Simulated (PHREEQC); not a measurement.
Part of a PHREEQC output (ion-association model, phreeqc.dat) (species under 1e-09 mol/kgw left out):

```
Initial solution 1.

-----------------------------Solution composition------------------------------

	Elements           Molality       Moles

	Al                1.500e-04   1.500e-04
	C(4)              5.300e-05   5.300e-05
	K                 1.000e-02   1.000e-02
	N(5)              4.500e-04   4.500e-04

----------------------------Description of solution----------------------------

                                       pH  =  11.056      Charge balance
                                       pe  =   4.000
    Specific Conductance (µS/cm,  55°C)  = 4287
                        Density (g/cm³)  =   0.98620
                               Volume (L)  =   1.01460
                        Activity of water  =   1.000
                 Ionic strength (mol/kgw)  =   1.005e-02
                       Mass of water (kg)  =   1.000e+00
                 Total alkalinity (eq/kg)  =   1.000e-02
                       Total CO2 (mol/kg)  =   5.300e-05
                       Temperature (°C)  =  55.00
                  Electrical balance (eq)  =   3.469e-18
 Percent error, 100*(Cat-|An|)/(Cat+|An|)  =   0.00
                               Iterations  =  11
                                  Total H  = 1.110223e+02
                                  Total O  = 5.551762e+01

----------------------------Distribution of species----------------------------

                                               Log       Log       Log    mole V
   Species          Molality    Activity  Molality  Activity     Gamma  cm³/mol

   OH-             9.298e-03   8.316e-03    -2.032    -2.080    -0.048     -3.76
   H2O             5.551e+01   9.997e-01     1.744    -0.000     0.000     18.28
Al            1.500e-04
   Al(OH)4-        1.500e-04   1.346e-04    -3.824    -3.871    -0.047     (0)
C(4)          5.300e-05
   CO3-2           4.853e-05   3.181e-05    -4.314    -4.497    -0.183     -5.34
   HCO3-           4.467e-06   4.019e-06    -5.350    -5.396    -0.046     25.86
K             1.000e-02
   K+              1.000e-02   8.947e-03    -2.000    -2.048    -0.048      9.73
N(5)          4.500e-04
   NO3-            4.500e-04   4.018e-04    -3.347    -3.396    -0.049     31.46

------------------------------Saturation indices-------------------------------

  Phase               SI** log IAP   log K(328 K,   1 atm)

  Al(OH)3(a)       -4.09      4.93    9.02  Al(OH)3
  CO2(g)           -8.42    -10.17   -1.75  CO2
  Gibbsite         -1.65      4.93    6.58  Al(OH)3
  H2(g)           -30.24    -33.38   -3.14  H2
  H2O(g)           -0.81     -0.00    0.81  H2O
  O2(g)           -13.78    -16.83   -3.05  O2

**For a gas, SI = log10(fugacity). Fugacity = pressure * phi / 1 atm.
  For ideal gases, phi = 1.
```

Problem. What share of the C does its main species hold, and what mean charge does dissolved C carry?

Solution. CO3-2 holds 92 % of the C; over all its species the charge per C is -1.92.

No solid was allowed to form. Away from 25 °C the constants follow the database's enthalpies or fits; those with neither stay at their 25 °C values. Rows of some solids may be left out of the saturation table. The pe isn't typed and stays at its default of 4, so the indices of metals, sulfur and redox gases mean little. Solids whose constants lack an enthalpy keep their 25 °C log K in the table.
